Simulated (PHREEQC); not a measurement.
Part of a PHREEQC output (ion-association model, wateq4f.dat) (species under 1e-09 mol/kgw left out):

```
Initial solution 1.

-----------------------------Solution composition------------------------------

	Elements           Molality       Moles

	Al                1.609e-02   1.609e-02
	Ca                8.608e-03   8.608e-03
	Cl                5.082e-02   5.082e-02  Charge balance
	Cu(2)             7.349e-05   7.349e-05
	K                 5.013e-04   5.013e-04
	Mg                8.062e-03   8.062e-03
	Mn(2)             1.611e-03   1.611e-03
	Na                1.005e-01   1.005e-01
	S(6)              7.485e-02   7.485e-02

----------------------------Description of solution----------------------------

                                       pH  =   2.530
                                       pe  =   9.500
                        Activity of water  =   0.996
                 Ionic strength (mol/kgw)  =   1.769e-01
                       Mass of water (kg)  =   1.000e+00
                 Total alkalinity (eq/kg)  =  -1.457e-02
                       Temperature (°C)  =  70.00
                  Electrical balance (eq)  =  -7.633e-17
 Percent error, 100*(Cat-|An|)/(Cat+|An|)  =  -0.00
                               Iterations  =  10
                                  Total H  = 1.110271e+02
                                  Total O  = 5.580563e+01

----------------------------Distribution of species----------------------------

                                               Log       Log       Log    mole V
   Species          Molality    Activity  Molality  Activity     Gamma  cm³/mol

   H+              3.743e-03   2.951e-03    -2.427    -2.530    -0.103      0.00
   H2O             5.551e+01   9.961e-01     1.744    -0.002     0.000     18.43
Al            1.609e-02
   AlSO4+          1.097e-02   7.885e-03    -1.960    -2.103    -0.143     (0)
   Al(SO4)2-       3.592e-03   2.582e-03    -2.445    -2.588    -0.143     (0)
   Al+3            1.479e-03   1.739e-04    -2.830    -3.760    -0.929     (0)
   AlOH+2          2.894e-05   8.494e-06    -4.539    -5.071    -0.532     (0)
   AlHSO4+2        1.340e-05   3.843e-06    -4.873    -5.415    -0.542     (0)
   Al(OH)2+        6.258e-07   4.606e-07    -6.204    -6.337    -0.133     (0)
Ca            8.608e-03
   Ca+2            4.901e-03   1.477e-03    -2.310    -2.831    -0.521     (0)
   CaSO4           3.521e-03   3.667e-03    -2.453    -2.436     0.018     (0)
   CaHSO4+         1.859e-04   1.361e-04    -3.731    -3.866    -0.136     (0)
Cl            5.082e-02
   Cl-             5.076e-02   3.558e-02    -1.294    -1.449    -0.154     (0)
   MnCl+           4.907e-05   3.576e-05    -4.309    -4.447    -0.137     (0)
   CuCl+           1.058e-05   7.490e-06    -4.976    -5.126    -0.150     (0)
   MnCl2           5.332e-07   5.553e-07    -6.273    -6.255     0.018     (0)
   CuCl2           2.097e-07   2.184e-07    -6.678    -6.661     0.018     (0)
   MnCl3-          7.468e-09   5.442e-09    -8.127    -8.264    -0.137     (0)
Cu(2)         7.349e-05
   Cu+2            3.713e-05   1.153e-05    -4.430    -4.938    -0.508     (0)
   CuSO4           2.557e-05   2.663e-05    -4.592    -4.575     0.018     (0)
   CuCl+           1.058e-05   7.490e-06    -4.976    -5.126    -0.150     (0)
   CuCl2           2.097e-07   2.184e-07    -6.678    -6.661     0.018     (0)
K             5.013e-04
   K+              4.498e-04   3.153e-04    -3.347    -3.501    -0.154     (0)
   KSO4-           5.141e-05   3.784e-05    -4.289    -4.422    -0.133     (0)
Mg            8.062e-03
   MgSO4           5.088e-03   5.300e-03    -2.293    -2.276     0.018     (0)
   Mg+2            2.974e-03   9.563e-04    -2.527    -3.019    -0.493     (0)
Mn(2)         1.611e-03
   Mn+2            7.945e-04   2.467e-04    -3.100    -3.608    -0.508     (0)
   MnSO4           7.668e-04   7.987e-04    -3.115    -3.098     0.018     (0)
   MnCl+           4.907e-05   3.576e-05    -4.309    -4.447    -0.137     (0)
   MnCl2           5.332e-07   5.553e-07    -6.273    -6.255     0.018     (0)
   MnCl3-          7.468e-09   5.442e-09    -8.127    -8.264    -0.137     (0)
Na            1.005e-01
   Na+             9.524e-02   6.953e-02    -1.021    -1.158    -0.137     (0)
   NaSO4-          5.238e-03   3.856e-03    -2.281    -2.414    -0.133     (0)
S(6)          7.485e-02
   SO4-2           3.114e-02   8.635e-03    -1.507    -2.064    -0.557     (0)
   AlSO4+          1.097e-02   7.885e-03    -1.960    -2.103    -0.143     (0)
   HSO4-           1.066e-02   7.660e-03    -1.972    -2.116    -0.143     (0)
   NaSO4-          5.238e-03   3.856e-03    -2.281    -2.414    -0.133     (0)
   MgSO4           5.088e-03   5.300e-03    -2.293    -2.276     0.018     (0)
   Al(SO4)2-       3.592e-03   2.582e-03    -2.445    -2.588    -0.143     (0)
   CaSO4           3.521e-03   3.667e-03    -2.453    -2.436     0.018     (0)
   MnSO4           7.668e-04   7.987e-04    -3.115    -3.098     0.018     (0)
   CaHSO4+         1.859e-04   1.361e-04    -3.731    -3.866    -0.136     (0)
   KSO4-           5.141e-05   3.784e-05    -4.289    -4.422    -0.133     (0)
   CuSO4           2.557e-05   2.663e-05    -4.592    -4.575     0.018     (0)
   AlHSO4+2        1.340e-05   3.843e-06    -4.873    -5.415    -0.542     (0)

------------------------------Saturation indices-------------------------------

  Phase               SI** log IAP   log K(343 K,   1 atm)

  Al(OH)3(a)       -4.43      3.83    8.25  Al(OH)3
  AlumK            -6.93    -11.41   -4.48  KAl(SO4)2:12H2O
  Alunite           2.49     -3.74   -6.23  KAl3(SO4)2(OH)6
  Antlerite       -15.05     -6.76    8.29  Cu3(OH)4SO4
  Atacamite        -9.28     -3.74    5.54  Cu2(OH)3Cl
  Basaluminite    -14.52      8.18   22.70  Al4(OH)10SO4
  Birnessite      -18.09     25.51   43.60  MnO2
  Boehmite         -2.05      3.83    5.88  AlOOH
  Brochantite     -21.99     -6.65   15.34  Cu4(OH)6SO4
  Brucite         -12.20      2.04   14.24  Mg(OH)2
  Chalcanthite     -4.51     -7.01   -2.50  CuSO4:5H2O
  Cu(OH)2          -7.06      0.12    7.17  Cu(OH)2
  CuOCuSO4        -14.99     -6.88    8.11  CuO:CuSO4
  CuSO4            -8.27     -7.00    1.27  CuSO4
  Diaspore         -0.68      3.83    4.51  AlOOH
  Epsomite         -3.23     -5.10   -1.87  MgSO4:7H2O
  Gibbsite         -2.09      3.83    5.92  Al(OH)3
  Gypsum           -0.20     -4.90   -4.69  CaSO4:2H2O
  H2(g)           -24.06    -27.38   -3.32  H2
  H2O(g)           -0.50     -0.00    0.50  H2O
  Halite           -4.28     -2.61    1.67  NaCl
  Hausmannite     -22.95     28.41   51.36  Mn3O4
  Jurbanite        -0.07     -3.30   -3.23  AlOHSO4
  Langite         -19.63     -6.65   12.98  Cu4(OH)6SO4:H2O
  Manganite       -11.86     13.48   25.34  MnOOH
  Melanothallite  -10.38     -7.84    2.55  CuCl2
  Mirabilite       -5.11     -4.40    0.71  Na2SO4:10H2O
  MnCl2:4H2O      -10.89     -6.51    4.38  MnCl2:4H2O
  MnSO4            -6.85     -5.67    1.18  MnSO4
  Nsutite         -17.06     25.51   42.56  MnO2
  O2(g)           -21.92    -25.01   -3.09  O2
  Portlandite     -17.59      2.23   19.82  Ca(OH)2
  Pyrochroite     -13.75      1.45   15.20  Mn(OH)2
  Pyrolusite       -9.61     25.51   35.12  MnO2
  Tenorite         -6.03      0.12    6.16  CuO
  Thenardite       -4.15     -4.38   -0.23  Na2SO4

**For a gas, SI = log10(fugacity). Fugacity = pressure * phi / 1 atm.
  For ideal gases, phi = 1.
```

### Question
What share of the Ca does its main species hold, and what mean charge does dissolved Ca carry?

### Answer
Ca+2 holds 57 % of the Ca; over all its species the charge per Ca is 1.16.

Precipitation was switched off in this run. Complexes and solids missing from the database can't appear. Away from 25 °C the constants follow the database's enthalpies or fits; those with neither stay at their 25 °C values. Rows of some solids may be left out of the saturation table. Solids whose constants lack an enthalpy keep their 25 °C log K in the table.
